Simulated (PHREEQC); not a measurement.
Copper plating or etch bath: an equilibrium model

Consider water at 25 °C with 2.2 mmol/kgw CuSO4, 0.37 mmol/kgw HCl and 3.2 mmol/kgw KCl. Closed to the air; pH follows from the charge balance.

Equilibrium calculation in PHREEQC: ion-association model, wateq4f.dat.

Give the saturation index SI = log(IAP/K) of Cu(OH)2 (Cu(OH)2), Antlerite (Cu3(OH)4SO4), before anything precipitates. Which could form?

Cu(OH)2 -4.50; Antlerite -5.83. All of them are undersaturated. (pH 3.52.)
